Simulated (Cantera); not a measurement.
An adiabatic, constant-pressure homogeneous reactor starts with C2H4 : O2 : N2 = 1 : 3.23 : 22.6 (molar parts), equivalence ratio 0.93, at 1050 K and 1650 Torr.

Cantera simulation using GRI-Mech 3.0 (53 species, 325 reactions); the numbers are that mechanism's predictions, not measurements. GRI-Mech 3.0 was tuned for natural gas; its chemistry of ethylene as a main component is partial and can be far from experiment.

**Question.** Predict: time of steepest temperature rise; temperature at 5.00 s; equilibrium temperature; x(O2) at 5.00 s; x(CO2) at 5.00 s.

**Answer.** 
| Item | Value |
|---|---|
| time of steepest temperature rise | 70.6 ms |
| temperature at 5.00 s | 2286 K |
| equilibrium temperature | 2286 K |
| x(O2) at 5.00 s | 0.00929 (gas-phase equilibrium 0.00929) |
| x(CO2) at 5.00 s | 0.0691 (gas-phase equilibrium 0.0691) |
